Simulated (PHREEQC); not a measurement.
0.59 g of hydrous ferric oxide (600 m²/g; 0.2 weak and 0.005 strong sites per Fe, Dzombak-Morel constants, diffuse double layer) in 1 kg of water with 0.001 mol/kgw of an inert sodium salt and 0.22 mmol/kgw CdCl2, at 25 °C; the pH is set by adding NaOH or the inert anion's acid. O2 is buffered at 0.21 atm. No CO2 enters from the air. Nothing may precipitate in this run.

The series has 13 steps of pH, from 3 to 11.

Model: ion-association model, wateq4f.dat, run in PHREEQC.

Question: Near which pH is half of the Cd sorbed, and on which side is more sorbed?

Answer: Near pH 7.1, with more sorbed at higher pH.

Question: At which pH does the surface charge pass through zero?

Answer: Near pH 8.5.

The oxide is taken as insoluble; below pH 4 it would dissolve.
